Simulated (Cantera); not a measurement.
Cantera with NASA thermochemical tables; ideal gases at 1 bar, condensed phases pure. Values are per mole of reaction as written; species without (g) are pure solids or liquids, kept so even where they would boil at 1 bar.

ZrO₂(g) + NH₃(g) = Zr + 3 H(g) + NO₂(g)

```tsv
T (K)	ΔH° (kJ)	ΔS° (J/K)	ΔG° (kJ)	log10 K	condensed phases
300	…	…	…	…	Zr(α)
2023	1077.9	225.8	621.2	-16.04	Zr(β)
2123	…	…	…	…	Zr(β)
2223	…	…	…	…	Zr(l)
2323	1107.6	239.6	550.9	-12.39	Zr(l)
2423	1110.7	240.9	526.9	-11.36	Zr(l)
```

**Question.** Fill in the missing entries.

**Answer.** 
- 300, ΔH° (kJ): 1020.4
- 300, ΔS° (J/K): 156.9
- 300, ΔG° (kJ): 973.3
- 300, log10 K: -169.47
- 2123, ΔH° (kJ): 1080.5
- 2123, ΔS° (J/K): 227.0
- 2123, ΔG° (kJ): 598.6
- 2123, log10 K: -14.73
- 2223, ΔH° (kJ): 1104.5
- 2223, ΔS° (J/K): 238.3
- 2223, ΔG° (kJ): 574.8
- 2223, log10 K: -13.51
